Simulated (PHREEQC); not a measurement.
PHREEQC input (ion-association model, wateq4f.dat):

```
SOLUTION 1
  temp 25
  units mol/kgw
  pH 7 charge
  Cl 0.2013
  N(-3) 0.2
  Na 0.0031
  K 0.0013
END
```

Output:

```
Initial solution 1.

-----------------------------Solution composition------------------------------

	Elements           Molality       Moles

	Cl                2.013e-01   2.013e-01
	K                 1.300e-03   1.300e-03
	N(-3)             2.000e-01   2.000e-01
	Na                3.100e-03   3.100e-03

----------------------------Description of solution----------------------------

                                       pH  =   7.568      Charge balance
                                       pe  =   4.000
                        Activity of water  =   0.993
                 Ionic strength (mol/kgw)  =   2.013e-01
                       Mass of water (kg)  =   1.000e+00
                 Total alkalinity (eq/kg)  =   3.100e-03
                       Temperature (°C)  =  25.00
                  Electrical balance (eq)  =  -9.364e-15
 Percent error, 100*(Cat-|An|)/(Cat+|An|)  =  -0.00
                               Iterations  =   5
                                  Total H  = 1.118093e+02
                                  Total O  = 5.550622e+01

----------------------------Distribution of species----------------------------

                                               Log       Log       Log    mole V
   Species          Molality    Activity  Molality  Activity     Gamma  cm³/mol

   OH-             5.210e-07   3.680e-07    -6.283    -6.434    -0.151     (0)
   H+              3.388e-08   2.701e-08    -7.470    -7.568    -0.098      0.00
   H2O             5.551e+01   9.931e-01     1.744    -0.003     0.000     18.07
Cl            2.013e-01
   Cl-             2.013e-01   1.432e-01    -0.696    -0.844    -0.148     (0)
H(0)          9.864e-27
   H2              4.932e-27   5.166e-27   -26.307   -26.287     0.020     (0)
K             1.300e-03
   K+              1.300e-03   9.247e-04    -2.886    -3.034    -0.148     (0)
N(-3)         2.000e-01
   NH4+            1.969e-01   1.469e-01    -0.706    -0.833    -0.127     (0)
   NH3             3.100e-03   3.100e-03    -2.509    -2.509     0.000     (0)
Na            3.100e-03
   Na+             3.100e-03   2.304e-03    -2.509    -2.638    -0.129     (0)
O(0)          2.942e-40
   O2              1.471e-40   1.541e-40   -39.832   -39.812     0.020     (0)

------------------------------Saturation indices-------------------------------

  Phase               SI** log IAP   log K(298 K,   1 atm)

  H2(g)           -23.14    -26.29   -3.15  H2
  H2O(g)           -1.51     -0.00    1.51  H2O
  Halite           -5.06     -3.48    1.58  NaCl
  NH3(g)           -4.28     -2.51    1.77  NH3
  O2(g)           -36.92    -39.81   -2.89  O2

**For a gas, SI = log10(fugacity). Fugacity = pressure * phi / 1 atm.
  For ideal gases, phi = 1.
```

No solid was allowed to form. Rows of some solids may be left out of the saturation table. The pe isn't typed and stays at its default of 4, so the indices of metals, sulfur and redox gases mean little.
